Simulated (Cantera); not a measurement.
Standard-state values (1 bar) from the NASA 1993 polynomials, evaluated with Cantera. Values are per mole of reaction as written; species without (g) are pure solids or liquids, kept so even where they would boil at 1 bar.

3 MgF2 + 2 N(g) ⇌ 3 Mg + 2 NF3(g)

```
T (K)  ΔH° (kJ)  ΔS° (J/K)  ΔG° (kJ)  log10 K  condensed phases
-----  --------  ---------  --------  -------  ----------------
873           …          …         …        …    MgF2(s), Mg(s)
1023     2164.1      122.2    2039.1  -104.11    MgF2(s), Mg(l)
1173     2161.1      119.5    2020.9   -89.99    MgF2(s), Mg(l)
1323          …          …         …        …    MgF2(s), Mg(l)
1473          …          …         …        …    MgF2(s), Mg(l)
```

**Question.** Complete the blanks.

**Answer.** 
- 873, ΔH° (kJ): 2142.2
- 873, ΔS° (J/K): 98.4
- 873, ΔG° (kJ): 2056.3
- 873, log10 K: -123.03
- 1323, ΔH° (kJ): 2158.0
- 1323, ΔS° (J/K): 117.0
- 1323, ΔG° (kJ): 2003.2
- 1323, log10 K: -79.09
- 1473, ΔH° (kJ): 2154.8
- 1473, ΔS° (J/K): 114.7
- 1473, ΔG° (kJ): 1985.8
- 1473, log10 K: -70.42
